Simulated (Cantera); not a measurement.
A Cantera script and its output.

```python
import numpy as np
import cantera as ct

gas = ct.Solution("gri30.yaml")
gas.TP = 300, 100000
flame = ct.CounterflowDiffusionFlame(gas, width=0.02)
flame.fuel_inlet.X, flame.fuel_inlet.T = {'C2H4': 1}, 550
flame.oxidizer_inlet.X, flame.oxidizer_inlet.T = {'O2': 0.21, 'N2': 0.79}, 648
flame.set_refine_criteria(ratio=3, slope=0.12, curve=0.24, prune=0.03)
show = ['OH', 'H', 'NO', 'CO', 'C2H2']

rows = []
print(f"{'mdot':>8s}{'a_max':>10s}{'a_mean':>10s}{'Tmax/K':>9s}" + "".join(f"{s:>11s}" for s in show) + "   (peak mole fractions)")
for i, mdot in enumerate([0.25, 0.35, 0.48, 0.67, 0.93, 1.3, 1.8]):  # kg/m2/s on the oxidiser side
    flame.oxidizer_inlet.mdot, flame.fuel_inlet.mdot = mdot, 1.2 * mdot
    flame.solve(loglevel=0, auto=(i == 0))
    if flame.T.max() < max(550, 648) + 100:
        print(f"{mdot:8.3g}  no burning solution found from the previous one")
        break
    dT = np.abs(np.gradient(flame.T, flame.grid))
    rows.append([flame.strain_rate("max"), flame.strain_rate("mean"), flame.T.max(),
                 *(flame.X[gas.species_index(s)].max() for s in show), max(dT[0], dT[-1]) / dT.max()])
    print(f"{mdot:8.3g}{rows[-1][0]:10.1f}{rows[-1][1]:10.1f}{rows[-1][2]:9.1f}" + "".join(f"{x:11.3e}" for x in rows[-1][3:-1]))
```

It prints:

```
    mdot     a_max    a_mean   Tmax/K         OH          H         NO         CO       C2H2   (peak mole fractions)
    0.25     264.4      47.8   2300.1  1.056e-02  6.198e-03  5.491e-04  1.102e-01  9.707e-02
    0.35     361.3      66.9   2281.9  1.049e-02  6.547e-03  5.159e-04  1.079e-01  9.613e-02
    0.48     485.1      91.8   2265.7  1.044e-02  6.886e-03  4.872e-04  1.060e-01  9.545e-02
    0.67     662.4     128.1   2249.0  1.035e-02  7.252e-03  4.570e-04  1.042e-01  9.480e-02
    0.93     900.4     177.8   2234.0  1.027e-02  7.634e-03  4.259e-04  1.028e-01  9.418e-02
     1.3    1230.8     248.5   2215.2  1.011e-02  7.989e-03  3.876e-04  1.013e-01  9.301e-02
     1.8    1664.6     344.1   2193.7  9.861e-03  8.294e-03  3.447e-04  1.002e-01  9.140e-02
```

Computed with Cantera and GRI-Mech 3.0 (53 species, 325 reactions). GRI-Mech 3.0 was tuned for natural gas; its chemistry of ethylene as a main component is partial and can be far from experiment. GRI-Mech 3.0 has no aromatics or soot, which form on the fuel side of real flames. The maximum strain rate includes the flame's own expansion and is several times the mean.
